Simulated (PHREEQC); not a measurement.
PHREEQC input (ion-association model, wateq4f.dat):

```
SOLUTION_MASTER_SPECIES
  Tma  Tma+  0  Tma  74.145  # tetramethylammonium, taken as a free cation
SOLUTION_SPECIES
  Tma+ = Tma+
    -log_k 0
    -gamma 4.0 0
SOLUTION 1
  temp 25
  units mol/kgw
  pH 7 charge
  Tma 0.0018
  C(4) 0.00055
  Na 0.0011
END
```

Output (species under 1e-08 mol/kgw left out):

```
Initial solution 1.

-----------------------------Solution composition------------------------------

	Elements           Molality       Moles

	C(4)              5.500e-04   5.500e-04
	Na                1.100e-03   1.100e-03
	Tma               1.800e-03   1.800e-03

----------------------------Description of solution----------------------------

                                       pH  =  11.239      Charge balance
                                       pe  =   4.000
                        Activity of water  =   1.000
                 Ionic strength (mol/kgw)  =   3.384e-03
                       Mass of water (kg)  =   1.000e+00
                 Total alkalinity (eq/kg)  =   2.900e-03
                       Total CO2 (mol/kg)  =   5.500e-04
                       Temperature (°C)  =  25.00
                  Electrical balance (eq)  =  -1.960e-14
 Percent error, 100*(Cat-|An|)/(Cat+|An|)  =  -0.00
                               Iterations  =   8
                                  Total H  = 1.110143e+02
                                  Total O  = 5.550972e+01

----------------------------Distribution of species----------------------------

                                               Log       Log       Log    mole V
   Species          Molality    Activity  Molality  Activity     Gamma  cm³/mol

   OH-             1.850e-03   1.736e-03    -2.733    -2.761    -0.028     (0)
   H2O             5.551e+01   9.999e-01     1.744    -0.000     0.000     18.07
C(4)          5.500e-04
   CO3-2           4.919e-04   3.840e-04    -3.308    -3.416    -0.108     (0)
   HCO3-           5.024e-05   4.723e-05    -4.299    -4.326    -0.027     (0)
   NaCO3-          7.802e-06   7.333e-06    -5.108    -5.135    -0.027     (0)
   NaHCO3          2.722e-08   2.724e-08    -7.565    -7.565     0.000     (0)
Na            1.100e-03
   Na+             1.092e-03   1.026e-03    -2.962    -2.989    -0.027     (0)
   NaCO3-          7.802e-06   7.333e-06    -5.108    -5.135    -0.027     (0)
   NaHCO3          2.722e-08   2.724e-08    -7.565    -7.565     0.000     (0)
Tma           1.800e-03
   Tma+            1.800e-03   1.689e-03    -2.745    -2.772    -0.028     (0)

------------------------------Saturation indices-------------------------------

  Phase               SI** log IAP   log K(298 K,   1 atm)

  CO2(g)           -7.74     -9.21   -1.47  CO2
  H2(g)           -30.48    -33.63   -3.15  H2
  H2O(g)           -1.51     -0.00    1.51  H2O
  Nahcolite        -6.77     -7.31   -0.55  NaHCO3
  Natron           -8.08     -9.39   -1.31  Na2CO3:10H2O
  O2(g)           -22.23    -25.12   -2.89  O2
  Thermonatrite    -9.52     -9.39    0.12  Na2CO3:H2O
  Trona           -15.91    -16.71   -0.80  NaHCO3:Na2CO3:2H2O

**For a gas, SI = log10(fugacity). Fugacity = pressure * phi / 1 atm.
  For ideal gases, phi = 1.
```

This is a speciation only: nothing precipitates in the calculation. (CH3)4N+ isn't in the database: it is added as a free cation with an ion size of 4 Å. Rows of some solids may be left out of the saturation table. The pe isn't typed and stays at its default of 4, so the indices of metals, sulfur and redox gases mean little.
